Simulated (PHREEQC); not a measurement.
Predominance of Pb at 25 °C: total Pb 1e-05 mol/kgw, in an inert sodium salt; pH is set by adding NaOH or an inert acid, and the ionic strength runs from 0.010 to 0.54 mol/kgw over the map. No CO2 enters from the air. The second axis is log10 of total S(6) in mol/kgw; Pb is present as Pb, under 0.21 atm of O2. Solids allowed: Litharge, Anglesite, Larnakite. Others were left out.  Each point names the form that holds most of the Pb.

The numbers come from PHREEQC with the ion-association model, wateq4f.dat.

```
log total S(6) | pH from 1 to 9 in steps of 0.5
  -0.9 | 1  3  3  3  3  3  3  3  3  3  3  3  3  2  2  2  2
 -1.23 | 1  3  3  3  3  3  3  3  3  3  3  3  3  2  2  2  2
 -1.57 | 1  1  3  3  3  3  3  3  3  3  3  3  3  2  2  2  2
  -1.9 | 1  1  1  3  3  3  3  3  3  3  3  3  2  2  2  2  2
 -2.23 | 1  1  1  1  1  1  1  1  1  1  1  1  2  2  2  2  2
 -2.57 | 1  1  1  1  1  1  1  1  1  1  1  1  2  2  2  2  2
  -2.9 | 1  1  1  1  1  1  1  1  1  1  1  1  1  2  2  2  2
 -3.23 | 1  1  1  1  1  1  1  1  1  1  1  1  1  2  2  2  2
 -3.57 | 1  1  1  1  1  1  1  1  1  1  1  1  1  2  2  2  2
  -3.9 | 1  1  1  1  1  1  1  1  1  1  1  1  1  2  2  2  2
 -4.23 | 1  1  1  1  1  1  1  1  1  1  1  1  1  1  2  2  2
 -4.57 | 1  1  1  1  1  1  1  1  1  1  1  1  1  1  4  2  2
  -4.9 | 1  1  1  1  1  1  1  1  1  1  1  1  1  1  4  4  4
```

Key: 1 = Pb+2, 2 = Larnakite (solid), 3 = PbSO4 (aq), 4 = PbOH+.

Phases and species missing from the database can't appear, and slow reactions may keep a real system off this map.
